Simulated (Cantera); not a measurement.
An adiabatic, constant-pressure homogeneous reactor starts with C3H8 : O2 : N2 = 1 : 3.85 : 14.5 (molar parts), at 1800 K and 140000 Pa. Integrator tolerance rtol = 1e-08.

Detailed kinetics in Cantera: GRI-Mech 3.0 (53 species, 325 reactions). GRI-Mech 3.0 was tuned for natural gas; its chemistry of propane as a main component is partial and can be far from experiment.

Task: What does this change do: initial temperature 1800 to 1473 K?

Result: 
```tsv
quantity	before	after
time of steepest temperature rise	10.6 µs	88.6 µs
temperature at 2.00 s	2918 K	2798 K
equilibrium temperature	2918 K	2798 K
x(C3H8) at 2.00 s	<1e-12 (gas-phase equilibrium <1e-12)	<1e-12 (gas-phase equilibrium <1e-12)
x(O2) at 2.00 s	0.00796 (gas-phase equilibrium 0.00796)	0.00490 (gas-phase equilibrium 0.00490)
x(CH2CO) at 2.00 s	<1e-12 (gas-phase equilibrium <1e-12)	<1e-12 (gas-phase equilibrium <1e-12)
x(H2O2) at 2.00 s	1.94e-7 (gas-phase equilibrium 1.94e-7)	1.38e-7 (gas-phase equilibrium 1.38e-7)
x(C2H4) at 2.00 s	<1e-12 (gas-phase equilibrium <1e-12)	<1e-12 (gas-phase equilibrium <1e-12)
x(C2H6) at 2.00 s	<1e-12 (gas-phase equilibrium <1e-12)	<1e-12 (gas-phase equilibrium <1e-12)
x(CH2) at 2.00 s	<1e-12 (gas-phase equilibrium <1e-12)	<1e-12 (gas-phase equilibrium <1e-12)
```
